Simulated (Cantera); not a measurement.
A perfectly stirred reactor is fed with 3.87 % C2H6, 20.2 % O2, 75.9 % N2, at 100000 Pa; it is adiabatic with a 500 K inlet, and is followed from long to short residence time, starting on the burning branch (τ in s: 0.025, 0.013, 0.0071, 0.0038, 0.002, 0.0011, 0.00058, 0.00031, 0.00016, 8.8e-05, 4.7e-05, 2.5e-05).

Detailed kinetics in Cantera: GRI-Mech 3.0 (53 species, 325 reactions).

Predict: blow-out, bracketed by the residence times tried; x(C2H6) at τ = 25.0 ms; x(O2) at τ = 25.0 ms; x(H) at τ = 25.0 ms; x(CO) at τ = 25.0 ms; x(N2O) at τ = 25.0 ms; x(C2H6) at τ = 0.580 ms; x(O2) at τ = 0.580 ms; x(H) at τ = 0.580 ms; x(CO) at τ = 0.580 ms; x(N2O) at τ = 0.580 ms.


- blow-out, bracketed by the residence times tried: burning at 0.160 ms, out at 88.0 µs
- x(C2H6) at τ = 25.0 ms: 1.74e-6
- x(O2) at τ = 25.0 ms: 0.0653
- x(H) at τ = 25.0 ms: 0.000159
- x(CO) at τ = 25.0 ms: 0.00183
- x(N2O) at τ = 25.0 ms: 4.73e-7
- x(C2H6) at τ = 0.580 ms: 3.14e-5
- x(O2) at τ = 0.580 ms: 0.0697
- x(H) at τ = 0.580 ms: 0.00234
- x(CO) at τ = 0.580 ms: 0.0121
- x(N2O) at τ = 0.580 ms: 3.13e-7
